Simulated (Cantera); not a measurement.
Standard-state values (1 bar) from the NASA 1993 polynomials, evaluated with Cantera. Values are per mole of reaction as written; species without (g) are pure solids or liquids, kept so even where they would boil at 1 bar.

Q: Between 498 and 1498 K, where is each reaction favourable under standard conditions?
- 3 H2(g) + 2 Fe2O3 → 2 Fe(OH)3 + 2 Fe
- Fe2O3 + 3 H2O(g) → 3 H2O2(g) + 2 Fe
- H2O(g) + 3 Fe2O3 → 2 Fe3O4 + 2 OH(g)

A: 
- 3 H2(g) + 2 Fe2O3 → 2 Fe(OH)3 + 2 Fe: ΔG° is 138 kJ at 498 K and 467 kJ at 1498 K; it stays positive (K < 1). ΔH° is -8 kJ and ΔS° -317 J/K at 1498 K.
- Fe2O3 + 3 H2O(g) → 3 H2O2(g) + 2 Fe: ΔG° is 1091 kJ at 498 K and 1012 kJ at 1498 K; it stays positive (K < 1). ΔH° is 1129 kJ and ΔS° 78 J/K at 1498 K.
- H2O(g) + 3 Fe2O3 → 2 Fe3O4 + 2 OH(g): ΔG° is 453 kJ at 498 K and 231 kJ at 1498 K; it stays positive (K < 1). ΔH° is 559 kJ and ΔS° 219 J/K at 1498 K.
